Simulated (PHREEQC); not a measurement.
PHREEQC input (ion-association model, phreeqc.dat):

```
SOLUTION 1
  temp 20
  units mmol/kgw
  pH 7 charge
  Cl 6.6
  Al 2.2
END
```

Output (species under 1e-10 mol/kgw left out):

```
Initial solution 1.

-----------------------------Solution composition------------------------------

	Elements           Molality       Moles

	Al                2.200e-03   2.200e-03
	Cl                6.600e-03   6.600e-03

----------------------------Description of solution----------------------------

                                       pH  =   4.016      Charge balance
                                       pe  =   4.000
    Specific Conductance (µS/cm,  20°C)  = 721
                        Density (g/cm³)  =   0.99847
                               Volume (L)  =   1.00183
                        Activity of water  =   1.000
                 Ionic strength (mol/kgw)  =   1.299e-02
                       Mass of water (kg)  =   1.000e+00
                 Total alkalinity (eq/kg)  =  -6.697e-18
                       Temperature (°C)  =  20.00
                  Electrical balance (eq)  =   9.509e-17
 Percent error, 100*(Cat-|An|)/(Cat+|An|)  =   0.00
                               Iterations  =  11
                                  Total H  = 1.110126e+02
                                  Total O  = 5.550632e+01

----------------------------Distribution of species----------------------------

                                               Log       Log       Log    mole V
   Species          Molality    Activity  Molality  Activity     Gamma  cm³/mol

   H+              1.064e-04   9.634e-05    -3.973    -4.016    -0.043      0.00
   H2O             5.551e+01   9.998e-01     1.744    -0.000     0.000     18.05
Al            2.200e-03
   Al+3            2.097e-03   8.578e-04    -2.678    -3.067    -0.388    -41.48
   AlOH+2          9.901e-05   6.365e-05    -4.004    -4.196    -0.192    -27.34
   Al(OH)2+        3.688e-06   3.303e-06    -5.433    -5.481    -0.048     (0)
   Al(OH)3         3.441e-09   3.452e-09    -8.463    -8.462     0.001     (0)
Cl            6.600e-03
   Cl-             6.600e-03   5.875e-03    -2.180    -2.231    -0.051     17.98

------------------------------Saturation indices-------------------------------

  Phase               SI** log IAP   log K(293 K,   1 atm)

  Al(OH)3(a)       -2.15      8.98   11.13  Al(OH)3
  Gibbsite          0.59      8.98    8.40  Al(OH)3
  H2(g)           -16.07    -19.16   -3.09  H2
  H2O(g)           -1.63     -0.00    1.63  H2O
  O2(g)           -52.85    -55.70   -2.85  O2

**For a gas, SI = log10(fugacity). Fugacity = pressure * phi / 1 atm.
  For ideal gases, phi = 1.
```

This is a speciation only: nothing precipitates in the calculation. Examples of supersaturated solids here: Gibbsite (slow to form). Others may be too. Complexes and solids missing from the database can't appear. Rows of some solids may be left out of the saturation table. The pe isn't typed and stays at its default of 4, so the indices of metals, sulfur and redox gases mean little.
